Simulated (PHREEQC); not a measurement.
FeCl3 is added in steps, without added water, to 1 kg of water holding 0.055 mol/kgw NaHSO4 and 0.00023 mol/kgw Na2B4O7, at 3.3 °C. Oxygen is held at 0.21 atm. No CO2 enters from the air. Only these solids could form: Goethite, Jarosite-Na, Halite, Mirabilite.

Base run: PHREEQC, ion-association model, wateq4f.dat. Each further column changes one thing. The table gives SO4-2 (mol/kgw).

| FeCl3 added (mol) | base | 0.0035 mol/kgw H3PO4 added | Na2B4O7 from 0.00023 to 0.000207 mol/kgw | diluted 5-fold with water | no solid may form |
|---|---|---|---|---|---|
| 0 | 0.0295 | 0.0292 | 0.0295 | 0.00829 | 0.0295 |
| 0.01063 | 0.0229 | 0.0231 | 0.0229 | 0.00498 | 0.0230 |
| 0.02656 | 0.0167 | 0.0169 | 0.0167 | 0.00301 | 0.0157 |
| 0.03719 | 0.0139 | 0.0142 | 0.0139 | 0.00229 | 0.0124 |
| 0.05312 | 0.0109 | 0.0113 | 0.0109 | 0.00167 | 0.00939 |
| 0.06375 | 0.00954 | 0.00987 | 0.00954 | 0.00142 | 0.00825 |
| 0.07969 | 0.00803 | 0.00835 | 0.00803 | 0.00118 | 0.00722 |
| 0.09031 | 0.00730 | 0.00757 | 0.00730 | 0.00108 | 0.00680 |
| 0.1062 | 0.00650 | 0.00671 | 0.00649 | 0.000979 | 0.00638 |
| 0.1169 | 0.00610 | 0.00628 | 0.00610 | 0.000931 | 0.00619 |
| 0.1328 | 0.00565 | 0.00580 | 0.00565 | 0.000878 | 0.00600 |
| 0.1434 | 0.00542 | 0.00556 | 0.00542 | 0.000853 | 0.00590 |
| 0.1594 | 0.00516 | 0.00528 | 0.00516 | 0.000825 | 0.00581 |
| 0.17 | 0.00502 | 0.00513 | 0.00502 | 0.000812 | 0.00576 |

Constants without temperature data keep their 25 °C values here. H3PO4, which wateq4f.dat lacks, is added to it with the constant of phreeqc.dat. In at least one series the solution becomes supersaturated in solids that the run did not let form, among them Goethite. Solids allowed in the column '0.0035 mol/kgw H3PO4 added': Goethite, Strengite, Jarosite-Na, Halite, Mirabilite.
